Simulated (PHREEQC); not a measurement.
Part of a PHREEQC output (ion-association model, wateq4f.dat) (species under 1e-09 mol/kgw left out):

```
Initial solution 1.

-----------------------------Solution composition------------------------------

	Elements           Molality       Moles

	C(4)              1.100e-05   1.100e-05
	Li                2.700e-03   2.700e-03

----------------------------Description of solution----------------------------

                                       pH  =  11.402      Charge balance
                                       pe  =   4.000
                        Activity of water  =   1.000
                 Ionic strength (mol/kgw)  =   2.710e-03
                       Mass of water (kg)  =   1.000e+00
                 Total alkalinity (eq/kg)  =   2.700e-03
                       Total CO2 (mol/kg)  =   1.100e-05
                       Temperature (°C)  =  25.00
                  Electrical balance (eq)  =  -1.308e-13
 Percent error, 100*(Cat-|An|)/(Cat+|An|)  =  -0.00
                               Iterations  =   9
                                  Total H  = 1.110151e+02
                                  Total O  = 5.550893e+01

----------------------------Distribution of species----------------------------

                                               Log       Log       Log    mole V
   Species          Molality    Activity  Molality  Activity     Gamma  cm³/mol

   OH-             2.679e-03   2.529e-03    -2.572    -2.597    -0.025     (0)
   H2O             5.551e+01   9.999e-01     1.744    -0.000     0.000     18.07
C(4)          1.100e-05
   CO3-2           1.027e-05   8.208e-06    -4.989    -5.086    -0.097     (0)
   HCO3-           7.327e-07   6.928e-07    -6.135    -6.159    -0.024     (0)
Li            2.700e-03
   Li+             2.700e-03   2.554e-03    -2.569    -2.593    -0.024     (0)

------------------------------Saturation indices-------------------------------

  Phase               SI** log IAP   log K(298 K,   1 atm)

  CO2(g)           -9.74    -11.21   -1.47  CO2
  H2(g)           -30.80    -33.95   -3.15  H2
  H2O(g)           -1.51     -0.00    1.51  H2O
  O2(g)           -21.58    -24.47   -2.89  O2

**For a gas, SI = log10(fugacity). Fugacity = pressure * phi / 1 atm.
  For ideal gases, phi = 1.
```

Question: What share of the C does its main species hold, and what mean charge does dissolved C carry?

Answer: CO3-2 holds 93 % of the C; over all its species the charge per C is -1.93.

Precipitation was switched off in this run. Rows of some solids may be left out of the saturation table. The pe isn't typed and stays at its default of 4, so the indices of metals, sulfur and redox gases mean little.
